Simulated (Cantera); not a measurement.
What does this Cantera script print?

```python
import numpy as np
import cantera as ct

gas = ct.Solution("gri30.yaml")
gas.TPX = 975, 500000, {'C2H4': 0.069, 'O2': 0.0031, 'N2': 1}
reactor = ct.IdealGasConstPressureReactor(gas, energy="off", clone=False)
net = ct.ReactorNet([reactor])
net.rtol, net.atol = 1e-08, 1e-18
show = ['C2H4', 'O2', 'HO2', 'CO', 'N2O', 'NO']
times = np.geomspace(2e-06, 20, 11)

steps = ct.SolutionArray(gas, extra=["t"])
rows = []
print(f"{'t/s':>10s}{'T/K':>9s}{'P/Pa':>11s}" + "".join(f"{s:>11s}" for s in show))
for t in times:
    while net.time < t:
        t_next = net.step()
        steps.append(gas.state, t=t_next)
    rows.append([np.interp(t, steps.t, y) for y in (steps.T, steps.P, *steps(*show).X.T)])
    print(f"{t:10.3e}{rows[-1][0]:9.1f}{rows[-1][1]:11.4g}" + "".join(f"{x:11.3e}" for x in rows[-1][2:]))
rate = np.gradient(steps.T, steps.t)
print("integrator steps:", len(steps.t))
if steps.T.max() > steps.T[0] + 200:
    print(f"time of steepest temperature rise: {steps.t[rate.argmax()]:.4e} s")
gas.TPX = 975, 500000, {'C2H4': 0.069, 'O2': 0.0031, 'N2': 1}
gas.equilibrate("TP")
print(f"equilibrium (TP): T = {gas.T:.1f} K  " + "  ".join(f"{s} {gas[s].X[0]:.3e}" for s in show))
```

Output:

```
       t/s      T/K       P/Pa       C2H4         O2        HO2         CO        N2O         NO
 2.000e-06    975.0      5e+05  6.436e-02  2.892e-03  6.222e-18  9.565e-18  7.086e-22  4.025e-32
 1.002e-05    975.0      5e+05  6.436e-02  2.892e-03  8.792e-17  1.166e-16  3.556e-21  7.570e-31
 5.024e-05    975.0      5e+05  6.436e-02  2.892e-03  1.019e-15  7.627e-16  1.784e-20  1.238e-29
 2.518e-04    975.0      5e+05  6.436e-02  2.892e-03  1.031e-14  4.844e-15  9.011e-20  1.214e-28
 1.262e-03    975.0      5e+05  6.436e-02  2.892e-03  7.157e-14  3.154e-14  4.749e-19  9.471e-28
 6.325e-03    975.0      5e+05  6.436e-02  2.892e-03  4.430e-13  2.144e-13  3.083e-18  9.898e-27
 3.170e-02    975.0      5e+05  6.436e-02  2.892e-03  4.853e-12  3.185e-12  4.693e-17  2.689e-25
 1.589e-01    975.0      5e+05  6.436e-02  2.892e-03  4.701e-09  3.794e-09  5.635e-14  3.936e-22
 7.962e-01    975.0      5e+05  6.023e-02  1.714e-10  1.807e-13  2.286e-03  2.307e-10  1.141e-13
 3.991e+00    975.0      5e+05  5.984e-02  2.582e-17  2.900e-20  2.731e-03  2.259e-10  7.390e-15
 2.000e+01    975.0      5e+05  5.835e-02  6.537e-20  2.982e-22  3.525e-03  2.038e-10  2.742e-15
integrator steps: 2024
equilibrium (TP): T = 975.0 K  C2H4 2.344e-02  O2 2.381e-36  HO2 1.140e-40  CO 5.700e-03  N2O 1.735e-26  NO 8.574e-23
```

Cantera simulation using GRI-Mech 3.0 (53 species, 325 reactions); the numbers are that mechanism's predictions, not measurements. GRI-Mech 3.0 was tuned for natural gas; its chemistry of ethylene as a main component is partial and can be far from experiment. GRI-Mech 3.0 stops at C3 and has no aromatics, soot or wall deposition, so with more carbon than oxygen in the feed, carbon stays in small species such as C2H2 where larger ones or solid carbon would form. Below about 1000 K GRI-Mech 3.0 lacks low-temperature oxidation paths.
